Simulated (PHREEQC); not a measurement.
PHREEQC input (ion-association model, phreeqc.dat):

```
SOLUTION 1
  temp 11
  units mmol/kgw
  pH 7 charge
  S(6) 0.97
  N(-3) 0.97
END
```

Output (species under 1e-10 mol/kgw left out):

```
Initial solution 1.

-----------------------------Solution composition------------------------------

	Elements           Molality       Moles

	N(-3)             9.700e-04   9.700e-04
	S(6)              9.700e-04   9.700e-04

----------------------------Description of solution----------------------------

                                       pH  =   3.059      Charge balance
                                       pe  =   4.000
    Specific Conductance (µS/cm,  11°C)  = 362
                        Density (g/cm³)  =   0.99969
                               Volume (L)  =   1.00043
                        Activity of water  =   1.000
                 Ionic strength (mol/kgw)  =   2.794e-03
                       Mass of water (kg)  =   1.000e+00
                 Total alkalinity (eq/kg)  =  -9.700e-04
                       Temperature (°C)  =  11.00
                  Electrical balance (eq)  =  -1.271e-16
 Percent error, 100*(Cat-|An|)/(Cat+|An|)  =  -0.00
                               Iterations  =   6
                                  Total H  = 1.110173e+02
                                  Total O  = 5.551010e+01

----------------------------Distribution of species----------------------------

                                               Log       Log       Log    mole V
   Species          Molality    Activity  Molality  Activity     Gamma  cm³/mol

   H+              9.208e-04   8.737e-04    -3.036    -3.059    -0.023      0.00
   H2O             5.551e+01   1.000e+00     1.744    -0.000     0.000     18.02
N(-3)         9.700e-04
   NH4+            9.610e-04   9.067e-04    -3.017    -3.043    -0.025     17.37
   NH4SO4-         9.012e-06   8.515e-06    -5.045    -5.070    -0.025     32.40
   NH3             2.090e-10   2.091e-10    -9.680    -9.680     0.000     23.59
S(6)          9.700e-04
   SO4-2           9.118e-04   7.290e-04    -3.040    -3.137    -0.097     12.06
   HSO4-           4.919e-05   4.648e-05    -4.308    -4.333    -0.025     39.03
   NH4SO4-         9.012e-06   8.515e-06    -5.045    -5.070    -0.025     32.40

------------------------------Saturation indices-------------------------------

  Phase               SI** log IAP   log K(284 K,   1 atm)

  H2(g)           -14.15    -17.20   -3.06  H2
  H2O(g)           -1.88     -0.00    1.88  H2O
  NH3(g)          -11.78     -9.68    2.10  NH3
  O2(g)           -59.94    -62.71   -2.78  O2

**For a gas, SI = log10(fugacity). Fugacity = pressure * phi / 1 atm.
  For ideal gases, phi = 1.
```

Precipitation was switched off in this run. Constants without temperature data keep their 25 °C values here. Rows of some solids may be left out of the saturation table. The pe isn't typed and stays at its default of 4, so the indices of metals, sulfur and redox gases mean little. Solids whose constants lack an enthalpy keep their 25 °C log K in the table.
